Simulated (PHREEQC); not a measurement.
A solution holds 0.027 mol H2SO4, 0.00073 mol FeCl3 and 0.076 mol CuCl2 per kg of water, at 20 °C. Closed to the air; pH follows from the charge balance.

Computed with PHREEQC (ion-association model, phreeqc.dat).

**Question.** Give the saturation index SI = log(IAP/K) of Goethite (FeOOH), Hematite (Fe2O3), Fe(OH)3(a) (Fe(OH)3), before anything precipitates. Which could form?

**Answer.** Goethite +0.26; Hematite +2.51; Fe(OH)3(a) -5.45. Supersaturated: Goethite, Hematite. (pH 1.46.)
